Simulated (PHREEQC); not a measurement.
PHREEQC input (ion-association model, phreeqc.dat):

```
SOLUTION 1
  temp 25
  units mol/kgw
  pH 7 charge
  F 0.319052
  N(-3) 5.2e-05
  P 3.4e-05
  C(4) 1 CO2(g) -1
END
```

Output (species under 1e-10 mol/kgw left out):

```
Initial solution 1.

-----------------------------Solution composition------------------------------

	Elements           Molality       Moles

	C(4)              3.384e-03   3.384e-03  Equilibrium with CO2(g)
	F                 3.191e-01   3.191e-01
	N(-3)             5.200e-05   5.200e-05
	P                 3.400e-05   3.400e-05

----------------------------Description of solution----------------------------

                                       pH  =   1.694      Charge balance
                                       pe  =   4.000
    Specific Conductance (µS/cm,  25°C)  = 7774
                        Density (g/cm³)  =   0.99965
                               Volume (L)  =   1.00689
                        Activity of water  =   0.994
                 Ionic strength (mol/kgw)  =   2.292e-02
                       Mass of water (kg)  =   1.000e+00
                 Total alkalinity (eq/kg)  =  -3.190e-01
                       Total CO2 (mol/kg)  =   3.384e-03
                       Temperature (°C)  =  25.00
                  Electrical balance (eq)  =  -1.685e-13
 Percent error, 100*(Cat-|An|)/(Cat+|An|)  =  -0.00
                               Iterations  =  12
                                  Total H  = 1.113317e+02
                                  Total O  = 5.551312e+01

----------------------------Distribution of species----------------------------

                                               Log       Log       Log    mole V
   Species          Molality    Activity  Molality  Activity     Gamma  cm³/mol

   H+              2.287e-02   2.023e-02    -1.641    -1.694    -0.053      0.00
   H2O             5.551e+01   9.943e-01     1.744    -0.002     0.000     18.07
C(4)          3.384e-03
   CO2             3.383e-03   3.401e-03    -2.471    -2.468     0.002     34.43
   (CO2)2          2.112e-07   2.123e-07    -6.675    -6.673     0.002     68.87
   HCO3-           8.555e-08   7.436e-08    -7.068    -7.129    -0.061     24.85
F             3.191e-01
   HF              2.842e-01   2.857e-01    -0.546    -0.544     0.002     12.50
   HF2-            1.195e-02   1.032e-02    -1.923    -1.986    -0.064     22.17
   F-              1.096e-02   9.419e-03    -1.960    -2.026    -0.066     -1.20
N(-3)         5.200e-05
   NH4+            5.200e-05   4.439e-05    -4.284    -4.353    -0.069     18.06
P             3.400e-05
   H3PO4           2.449e-05   2.462e-05    -4.611    -4.609     0.002     47.41
   H2PO4-          9.511e-06   8.267e-06    -5.022    -5.083    -0.061     33.35

------------------------------Saturation indices-------------------------------

  Phase               SI** log IAP   log K(298 K,   1 atm)

  CO2(g)           -1.00     -2.47   -1.47  CO2	 Pressure   0.1 atm, phi 0.999
  H2(g)           -11.44    -14.54   -3.10  H2
  H2O(g)           -1.51     -0.00    1.50  H2O
  NH3(g)          -13.70    -11.90    1.80  NH3
  O2(g)           -60.42    -63.31   -2.89  O2

**For a gas, SI = log10(fugacity). Fugacity = pressure * phi / 1 atm.
  For ideal gases, phi = 1.
```

This is a speciation only: nothing precipitates in the calculation. Rows of some solids may be left out of the saturation table. The pe isn't typed and stays at its default of 4, so the indices of metals, sulfur and redox gases mean little. The printed conductance leaves out ions that have no diffusion coefficient in the database.
